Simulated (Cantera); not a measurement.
Cantera with NASA thermochemical tables; ideal gases at 1 bar, condensed phases pure. Values are per mole of reaction as written; species without (g) are pure solids or liquids, kept so even where they would boil at 1 bar.

O(g) + Pb(g) ⇌ PbO

```
T (K)  ΔH° (kJ)  ΔS° (J/K)  ΔG° (kJ)  log10 K  condensed phases
-----  --------  ---------  --------  -------  ----------------
300      -663.8     -270.1    -582.8   101.46          PbO(red)
473      -662.5     -266.9    -536.3    59.22          PbO(red)
623      -660.6     -263.5    -496.5    41.63          PbO(red)
773         [?]        [?]       [?]      [?]       PbO(yellow)
923         [?]        [?]       [?]      [?]       PbO(yellow)
1073     -653.8     -255.2    -379.9    18.50       PbO(yellow)
1223     -625.3     -230.6    -343.2    14.66            PbO(l)
```

Task: Complete the blanks.

Result: 
- 773, ΔH° (kJ): -658.3
- 773, ΔS° (J/K): -260.1
- 773, ΔG° (kJ): -457.2
- 773, log10 K: 30.90
- 923, ΔH° (kJ): -656.2
- 923, ΔS° (J/K): -257.6
- 923, ΔG° (kJ): -418.4
- 923, log10 K: 23.68
